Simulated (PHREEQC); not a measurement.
Dissolve 3.9 mol/kgw LiBr, 0.0021 mol/kgw Na2B4O7 and 0.0012 mol/kgw H4SiO4 at 25 °C. Closed to the air; pH follows from the charge balance.

The numbers come from PHREEQC with the Pitzer model, pitzer.dat.

Question: Give the saturation index SI = log(IAP/K) of SiO2(a) (SiO2), NaBO2:4H2O (NaBO2:4H2O), Boric_acid,s (B(OH)3), before anything precipitates. Which could form?

Answer: SiO2(a) +0.17; NaBO2:4H2O -5.82; Boric_acid,s -2.30. Supersaturated: SiO2(a). (pH 8.33.)

In brines, pH and single-ion activities rest on the MacInnes convention.

A positive SI says that a solid can form, not how fast.
